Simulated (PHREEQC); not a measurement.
A solution holds 0.062 mol/kgw NaI and 5.3e-05 mol/kgw (NH4)2SO4, at 25 °C. Closed to the air; pH follows from the charge balance.

Computed with PHREEQC (ion-association model, wateq4f.dat).

Precipitation was switched off in this run.

Q: Predict the pH.

A: pH 6.64.

Q: In which forms is S present?

A: SO4-2 88 %, NaSO4- 12 % of the S.
